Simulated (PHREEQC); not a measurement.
Acid rinse or clean (model solution)

Consider water at 15 °C with 0.095 mol/kgw HNO3, 0.00012 mol/kgw FeCl3 and 5.1e-05 mol/kgw MgCl2. Closed to the air; pH follows from the charge balance.

Computed with PHREEQC (ion-association model, phreeqc.dat).

Question: Give the saturation index SI = log(IAP/K) of Hematite (Fe2O3), Goethite (FeOOH), before anything precipitates. Which could form?

Answer: Hematite +0.51; Goethite -0.72. Supersaturated: Hematite. (pH 1.10.)

A positive SI says that a solid can form, not how fast.
